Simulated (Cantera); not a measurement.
A closed system holds: 1 mol Si, a varied amount of NH3, 23 mol CO, held at 1800 K and 33.0 Pa.

Equilibrium computed with Cantera from the NASA thermochemical tables; the gas is ideal and each condensed phase is pure. Candidate condensed phases: C, C6H6, C7H8, C8H18, H2O, Si, SiC, SiO2, Si2N2O, Si3N4; 151 gas species. Kinetics and transport are ignored.

log p: log10 of the partial pressure in bar; n: condensed amount in mol.

```
n(NH3) (mol)  log p CO  log p H2  log p N2  log p SiO  log p H  log p Si  log p HCN  n SiC(s)
------------  --------  --------  --------  ---------  -------  --------  ---------  --------
0.46             -3.51     -5.05     -5.50      -5.17    -5.97     -6.82      -7.78     0.494
0.58             -3.51     -4.95     -5.40      -5.17    -5.92     -6.82      -7.69     0.493
0.73             -3.52     -4.85     -5.31      -5.18    -5.87     -6.82      -7.59     0.493
0.92             -3.53     -4.76     -5.22      -5.18    -5.82     -6.82      -7.50     0.493
1.2              -3.54     -4.65     -5.11      -5.19    -5.77     -6.82      -7.39     0.492
1.5              -3.55     -4.56     -5.02      -5.20    -5.73     -6.82      -7.30     0.492
1.9              -3.56       ___       ___      -5.22    -5.68     -6.82        ___     0.491
2.3              -3.57     -4.40     -4.86      -5.23    -5.65     -6.82      -7.14     0.490
2.9              -3.59       ___       ___      -5.25    -5.60     -6.82        ___     0.489
3.7              -3.61     -4.23     -4.70      -5.27    -5.56     -6.82      -6.98     0.487
```

### Question
What belongs in the gaps?

### Answer

- 2.9, log p H2: -4.32
- 2.9, log p N2: -4.78
- 2.9, log p HCN: -7.06
- 1.9, log p H2: -4.47
- 1.9, log p N2: -4.93
- 1.9, log p HCN: -7.21
